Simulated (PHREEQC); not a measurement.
PHREEQC input (ion-association model, phreeqc.dat):

```
SOLUTION 1
  temp 25
  units mmol/kgw
  pH 7 charge
  Br 25
  Cl 63.66
  Al 21
  Cu(2) 0.33
END
```

Output (species under 1e-08 mol/kgw left out):

```
Initial solution 1.

-----------------------------Solution composition------------------------------

	Elements           Molality       Moles

	Al                2.100e-02   2.100e-02
	Br                2.500e-02   2.500e-02
	Cl                6.366e-02   6.366e-02
	Cu(2)             3.300e-04   3.300e-04

----------------------------Description of solution----------------------------

                                       pH  =   1.694      Charge balance
                                       pe  =   4.000
    Specific Conductance (µS/cm,  25°C)  = 14612
                        Density (g/cm³)  =   1.00097
                               Volume (L)  =   1.00389
                        Activity of water  =   0.998
                 Ionic strength (mol/kgw)  =   1.519e-01
                       Mass of water (kg)  =   1.000e+00
                 Total alkalinity (eq/kg)  =  -2.500e-02
                       Temperature (°C)  =  25.00
                  Electrical balance (eq)  =   8.088e-10
 Percent error, 100*(Cat-|An|)/(Cat+|An|)  =   0.00
                               Iterations  =  11
                                  Total H  = 1.110374e+02
                                  Total O  = 5.550622e+01

----------------------------Distribution of species----------------------------

                                               Log       Log       Log    mole V
   Species          Molality    Activity  Molality  Activity     Gamma  cm³/mol

   H+              2.500e-02   2.021e-02    -1.602    -1.694    -0.092      0.00
   H2O             5.551e+01   9.977e-01     1.744    -0.001     0.000     18.07
Al            2.100e-02
   Al+3            2.100e-02   3.096e-03    -1.678    -2.509    -0.831    -40.94
   AlOH+2          4.482e-06   1.518e-06    -5.349    -5.819    -0.470    -27.00
Br            2.500e-02
   Br-             2.500e-02   1.796e-02    -1.602    -1.746    -0.144     24.88
Cl            6.366e-02
   Cl-             6.364e-02   4.684e-02    -1.196    -1.329    -0.133     18.41
   CuCl+           1.883e-05   1.391e-05    -4.725    -4.857    -0.131      1.05
   CuCl2           3.379e-07   3.499e-07    -6.471    -6.456     0.015     31.02
Cu(2)         3.300e-04
   Cu+2            3.108e-04   1.104e-04    -3.507    -3.957    -0.450    -25.84
   CuCl+           1.883e-05   1.391e-05    -4.725    -4.857    -0.131      1.05
   CuCl2           3.379e-07   3.499e-07    -6.471    -6.456     0.015     31.02

------------------------------Saturation indices-------------------------------

  Phase               SI** log IAP   log K(298 K,   1 atm)

  Al(OH)3(a)       -8.23      2.57   10.80  Al(OH)3
  Gibbsite         -5.54      2.57    8.11  Al(OH)3
  H2(g)           -11.44    -14.54   -3.10  H2
  H2O(g)           -1.50     -0.00    1.50  H2O
  O2(g)           -60.41    -63.30   -2.89  O2

**For a gas, SI = log10(fugacity). Fugacity = pressure * phi / 1 atm.
  For ideal gases, phi = 1.
```

Precipitation was switched off in this run. Rows of some solids may be left out of the saturation table. The pe isn't typed and stays at its default of 4, so the indices of metals, sulfur and redox gases mean little.
